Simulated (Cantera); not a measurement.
A closed system holds: 1 mol CCl4, 0.029 mol HCl, held at 1700 K and 7.50 Torr.

Equilibrium computed with Cantera from the NASA thermochemical tables; the gas is ideal and each condensed phase is pure. Candidate condensed phases: C, C6H6, C7H8, C8H18; 91 gas species. Kinetics and transport are ignored.

Base state: Cl 0.813, Cl2 0.179, HCl 0.00849, C2Cl2 1.23e-5 (mole fractions); condensed: C(graphite).

Task: What changes in the equilibrium state with this change: CCl4 replaced by CHF3?

Result: 
| species | before | after |
|---|---|---|
| HF | 0 | 0.661 |
| CF4 | 0 | 0.315 |
| Cl | 0.813 | 0.0168 |
| Cl2 | 0.179 | 7.69e-5 |
| CF2 | 0 | 0.00332 |
| F | 0 | 0.000927 |
| C(graphite), mol | 1.000 | 0.504 |
Gases not in the tables: C2F6 and larger saturated fluorocarbons.

Task: What changes in the equilibrium state with this change: temperature from 1700 K to 900 K?

Result: 
```csv
species,before,after
Cl2,0.179,0.985
HCl,0.00849,0.0143
Cl,0.813,0.000734
C2Cl2,1.23e-5,<1e-9
CCl4,2.93e-8,0.000220
"C(graphite), mol",1.000,1.000
```
Gases not in the tables: chlorinated aromatics.
